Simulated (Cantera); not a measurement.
Input: 1 mol SF6, 0.91 mol O2, held at 952 °C.

Cantera equilibrium calculation (NASA polynomials, part measured and part estimated; ideal gas, pure solids and liquids). Candidate condensed phases: S; 25 gas species. The tables' values for SOF2, SF3, SF5 are old estimates; treat these amounts as uncertain. Rates play no part.

**Question.** At 10.0 Pa, list the 4 most abundant gas species with their mole fractions, and the condensed phases.

**Answer.** F 0.720, SO2F2 0.166, SF6 0.0495, O2 0.0446. Condensed: gas only.
